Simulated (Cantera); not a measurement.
Charge: 1 mol SiC, 0.53 mol CO₂, 1.9 mol N₂, held at 700 °C and 810 Pa.

Equilibrium computed with Cantera from the NASA thermochemical tables; the gas is ideal and each condensed phase is pure. Candidate condensed phases: C, Si, SiC, SiO₂, Si₂N₂O, Si₃N₄; 34 gas species. N₂ is the only nitrogen source here; it is nearly inert below about 1500 K, so the nitride shown seldom forms there in practice. Kinetics and transport are ignored.

Base state: N₂ 0.995, CO 0.00519 (mole fractions); condensed: C(graphite) + SiO₂(β-quartz) + Si₂N₂O(s).

Q: What changes in the equilibrium state with this change: temperature from 700 °C to 1075 °C?

A: 
```json
[
 {"species": "N₂", "before": "0.995", "after": "0.714"},
 {"species": "CO", "before": "0.00519", "after": "0.286"},
 {"species": "C(graphite), mol", "before": "1.52", "after": "0.970"},
 {"species": "SiO₂(β-quartz), mol", "before": "0.368", "after": "0"},
 {"species": "Si₂N₂O(s), mol", "before": "0.316", "after": "0.500"}
]
```

Q: What changes in the equilibrium state with this change: pressure from 810 Pa to 50.0 Pa?

A: 
| species | before | after |
|---|---|---|
| N₂ | 0.995 | 0.967 |
| CO | 0.00519 | 0.0329 |
| C(graphite), mol | 1.52 | 1.48 |
| SiO₂(β-quartz), mol | 0.368 | 0.338 |
| Si₂N₂O(s), mol | 0.316 | 0.331 |
